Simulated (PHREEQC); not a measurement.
**Brine: an equilibrium model**

Consider water at 25 °C with 2 mol H2SO4, 0.018 mol NaHCO3 and 0.098 mol MgCl2 per kg of water. Closed to the air; pH follows from the charge balance.

All values are PHREEQC results (Pitzer model, pitzer.dat), not measurements.

Q: Give the saturation index SI = log(IAP/K) of Epsomite (MgSO4:7H2O), Thenardite (Na2SO4), before anything precipitates. Which could form?

A: Epsomite -1.90; Thenardite -5.55. All of them are undersaturated. (pH -0.69.)

In brines, pH and single-ion activities rest on the MacInnes convention.
